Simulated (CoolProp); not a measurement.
Properties of CF3OCH3 (HFE-143m) along the isotherm 30.35 °C.

Model: reference Helmholtz-energy equation of state, Akasaka 2012, in CoolProp.

```
p (kPa)   phase  cp (kJ/(kg K))  speed of sound (m/s)  isothermal compressibility (1/MPa)  expansivity (1/kK)
-------  ------  --------------  --------------------  ----------------------------------  ------------------
114         gas          0.9469                 163.1                               9.010               3.625
228         gas          0.9731                 159.5                               4.641          (withheld)
342         gas           1.003                 155.7                               3.199               4.442
456         gas           1.041                 151.7                               2.494               4.987
570         gas      (withheld)                 147.4                          (withheld)               5.694
683      liquid           1.496                 476.9                            0.006192               3.332
797      liquid           1.494                 478.4                            0.006143               3.315
911      liquid           1.493                 479.9                            0.006095               3.298
1030     liquid           1.491                 481.4                            0.006045               3.281
1140     liquid           1.490                 482.8                            0.006000               3.265
1250     liquid           1.488                 484.2                            0.005956               3.249
1370     liquid           1.487                 485.7                            0.005909               3.232
1480     liquid      (withheld)                 487.1                            0.005867               3.217
1590     liquid           1.484                 488.4                            0.005825               3.203
1710     liquid           1.482                 489.9                            0.005781               3.187
1820     liquid           1.481                 491.2                            0.005741               3.172
```

**Question.** Fill in the missing entries.

**Answer.** 
- 228, expansivity (1/kK): 4.000
- 570, cp (kJ/(kg K)): 1.092
- 570, isothermal compressibility (1/MPa): 2.090
- 1480, cp (kJ/(kg K)): 1.485
